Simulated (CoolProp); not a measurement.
A single-stage vapour-compression cycle with the fluid: evaporating at 214.15 K (dew point), condensing at 267.15 K (bubble point), superheat 2 K, subcooling 2 K, compressor efficiency 0.85, no pressure losses. The same conditions are run with several fluids, on thermodynamics alone (safety and materials aside).

Model: reference Helmholtz-energy equation of state of each fluid (ethylene: Smukala 2000; nitrous oxide: Lemmon 2006; R1123: Akasaka 2020; R507A: Lemmon 2003; hydrogen chloride: Thol 2018; R115: Lemmon 2016), in CoolProp. Blends and air are pseudo-pure fits.

Task: Rank ethylene, nitrous oxide, R1123, R507A, hydrogen chloride, R115 by cooling COP, highest first.

Result: R507A (2.71), R1123 (2.68), R115 (2.62), hydrogen chloride (2.56), nitrous oxide (2.51), ethylene (2.19)

| fluid | pressure ratio | discharge temperature (K) | refrigerating effect (kJ/kg) | volumetric capacity (kJ/m³) |
|---|---|---|---|---|
| ethylene | 4.56 | 317.8 | 251 | 3530 |
| nitrous oxide | 5.95 | 342.6 | 243 | 2880 |
| R1123 | 7.98 | 302.1 | 156 | 843 |
| R507A | 9.53 | 291.4 | 141 | 431 |
| hydrogen chloride | 6.06 | 380.9 | 324 | 2570 |
| R115 | 9.55 | 273.3 | 85.3 | 285 |
